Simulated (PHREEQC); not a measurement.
PHREEQC input (ion-association model, phreeqc.dat):

```
SOLUTION 1
  temp 75
  units mol/kgw
  pH 7 charge
  P 0.18
  N(5) 0.035
END
```

Output:

```
Initial solution 1.

-----------------------------Solution composition------------------------------

	Elements           Molality       Moles

	N(5)              3.500e-02   3.500e-02
	P                 1.800e-01   1.800e-01

----------------------------Description of solution----------------------------

                                       pH  =   1.349      Charge balance
                                       pe  =   4.000
    Specific Conductance (µS/cm,  75°C)  = 43865
                        Density (g/cm³)  =   0.98493
                               Volume (L)  =   1.03545
                        Activity of water  =   0.995
                 Ionic strength (mol/kgw)  =   5.341e-02
                       Mass of water (kg)  =   1.000e+00
                 Total alkalinity (eq/kg)  =  -2.150e-01
                       Temperature (°C)  =  75.00
                  Electrical balance (eq)  =  -2.654e-15
 Percent error, 100*(Cat-|An|)/(Cat+|An|)  =  -0.00
                               Iterations  =  11
                                  Total H  = 1.115874e+02
                                  Total O  = 5.633122e+01

----------------------------Distribution of species----------------------------

                                               Log       Log       Log    mole V
   Species          Molality    Activity  Molality  Activity     Gamma  cm³/mol

   H+              5.341e-02   4.476e-02    -1.272    -1.349    -0.077      0.00
   OH-             5.779e-12   4.564e-12   -11.238   -11.341    -0.102     -4.07
   H2O             5.551e+01   9.954e-01     1.744    -0.002     0.000     18.48
H(0)          1.830e-14
   H2              9.148e-15   9.261e-15   -14.039   -14.033     0.005     28.58
N(5)          3.500e-02
   NO3-            3.500e-02   2.744e-02    -1.456    -1.562    -0.106     32.28
O(0)          0.000e+00
   O2              0.000e+00   0.000e+00   -50.504   -50.499     0.005     32.99
P             1.800e-01
   H3PO4           1.616e-01   1.636e-01    -0.792    -0.786     0.005     48.99
   H2PO4-          1.841e-02   1.490e-02    -1.735    -1.827    -0.092     31.96
   HPO4-2          6.237e-08   2.627e-08    -7.205    -7.581    -0.376      4.48
   PO4-3           4.889e-18   6.225e-19   -17.311   -18.206    -0.895    -27.39

------------------------------Saturation indices-------------------------------

  Phase               SI** log IAP   log K(348 K,   1 atm)

  H2(g)           -10.90    -14.03   -3.13  H2
  H2O(g)           -0.42     -0.00    0.42  H2O
  O2(g)           -47.40    -50.50   -3.10  O2

**For a gas, SI = log10(fugacity). Fugacity = pressure * phi / 1 atm.
  For ideal gases, phi = 1.
```

No solid was allowed to form. Away from 25 °C the constants follow the database's enthalpies or fits; those with neither stay at their 25 °C values. Rows of some solids may be left out of the saturation table. The pe isn't typed and stays at its default of 4, so the indices of metals, sulfur and redox gases mean little. Solids whose constants lack an enthalpy keep their 25 °C log K in the table.
